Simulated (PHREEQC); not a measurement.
## Reverse-osmosis reject

A made-up water analysis in mmol/kgw, 25 °C, pH 7.76: Na 71.1; K 2.31; Ca 6.7; Mg 1.3; Cl 82.1; S(6) 5.06; Alkalinity (meq/kgw) 0.488; Br 2.19; Ba 0.0154.

Valence states are taken as typed.

All values are PHREEQC results (Pitzer model, pitzer.dat), not measurements.

No solid was allowed to form.

Task: Predict the specific conductance, density, osmotic coefficient.

Result: specific conductance 9650 µS/cm; density 1.001 g/cm³; osmotic coefficient 0.914.

Task: In which forms is C present?

Result: HCO3- 96 %, CO2 3.1 %, CO3-2 0.7 % of the C.

Saturation is exceeded, for instance for Barite; the values hold only as long as no solid forms. Species that the database lacks are ignored.
